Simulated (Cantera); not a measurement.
## Gas-phase reforming

A perfectly stirred reactor is fed with 58.8 % CH4, 41.2 % H2O, at 48000 Pa; it is held at 1623 K, and followed from long to short residence time.

Detailed kinetics in Cantera: GRI-Mech 3.0 (53 species, 325 reactions). GRI-Mech 3.0 stops at C3 and has no aromatics, soot or wall deposition, so with more carbon than oxygen in the feed, carbon stays in small species such as C2H2 where larger ones or solid carbon would form.

```json
[
 {"τ (s)": "26", "x CH4": "0.0261", "x H2O": "0.0484", "x H2O2": "<1e-12", "x C2H4": "0.00179", "x HO2": "<1e-12", "x CH2": "9.73e-9", "x CH2O": "5.16e-8"},
 {"τ (s)": "3.3", "x CH4": "0.0540", "x H2O": "0.138", "x H2O2": "<1e-12", "x C2H4": "0.00264", "x HO2": "<1e-12", "x CH2": "2.63e-8", "x CH2O": "1.98e-7"},
 {"τ (s)": "0.42", "x CH4": "0.129", "x H2O": "0.251", "x H2O2": "<1e-12", "x C2H4": "0.00317", "x HO2": "<1e-12", "x CH2": "5.80e-8", "x CH2O": "9.40e-7"},
 {"τ (s)": "0.054", "x CH4": "0.299", "x H2O": "0.333", "x H2O2": "<1e-12", "x C2H4": "0.00480", "x HO2": "<1e-12", "x CH2": "9.33e-8", "x CH2O": "3.48e-6"},
 {"τ (s)": "0.0069", "x CH4": "0.491", "x H2O": "0.389", "x H2O2": "<1e-12", "x C2H4": "0.00912", "x HO2": "<1e-12", "x CH2": "1.37e-7", "x CH2O": "8.90e-6"},
 {"τ (s)": "0.00087", "x CH4": "0.577", "x H2O": "0.410", "x H2O2": "<1e-12", "x C2H4": "0.00222", "x HO2": "<1e-12", "x CH2": "9.59e-8", "x CH2O": "5.94e-6"},
 {"τ (s)": "0.00011", "x CH4": "0.587", "x H2O": "0.412", "x H2O2": "<1e-12", "x C2H4": "4.12e-5", "x HO2": "<1e-12", "x CH2": "1.50e-8", "x CH2O": "2.81e-7"}
]
```
x: mole fraction; the columns are a selection and need not sum to one.
